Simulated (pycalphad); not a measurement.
Source of the numbers: pycalphad with the COST 507 light-alloy database (1999); pressure 1 atm. The database dates from 1999; later assessments differ in places, in temperatures and in the compounds included. Amounts are mole fractions of atoms.

**Question.** Give the equilibrium state of Al-19.06Si-0.5651C (wt.%) at 1490 K.

**Answer.** liquid, fraction 0.972, with 19.1 Si, <0.01 C wt.%; AL4SIC4, fraction 0.028, with 15.3 Si, 26.1 C wt.%.

**Question.** Give the equilibrium state of Al-19.06Si-0.5651C (wt.%) at 930 K.

**Answer.** liquid, fraction 0.971, with 17.8 Si, <0.01 C wt.%; CSI, fraction 0.025, with 70.0 Si, 30.0 C wt.%; diamond (Si), fraction 0.004, with >99.99 Si, <0.01 C wt.%.

Database names, with the compositions (at.%) that they take in these runs: AL4SIC4: Al 44 C 44 Si 11; CSI: Si 50 C 50.
